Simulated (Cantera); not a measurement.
An adiabatic, constant-pressure homogeneous reactor starts with C2H4 : O2 : N2 = 1 : 2 : 15.4 (molar parts), at 1775 K and 1.80 bar.

Cantera simulation using GRI-Mech 3.0 (53 species, 325 reactions); the numbers are that mechanism's predictions, not measurements. GRI-Mech 3.0 was tuned for natural gas; its chemistry of ethylene as a main component is partial and can be far from experiment.

Predict: time of steepest temperature rise; temperature at 0.500 s; equilibrium temperature; x(O2) at 0.500 s; x(HCN) at 0.500 s; x(CO) at 0.500 s; x(HO2) at 0.500 s.


```json
{
 "time_of_steepest_temperature_rise": "11.5 µs",
 "temperature at 0.500 s": "2715 K",
 "equilibrium_temperature": "2715 K",
 "x(O2) at 0.500 s": "0.000736 (gas-phase equilibrium 0.000736)",
 "x(HCN) at 0.500 s": "1.83e-8 (gas-phase equilibrium 1.83e-8)",
 "x(CO) at 0.500 s": "0.0760 (gas-phase equilibrium 0.0760)",
 "x(HO2) at 0.500 s": "3.27e-7 (gas-phase equilibrium 3.27e-7)"
}
```
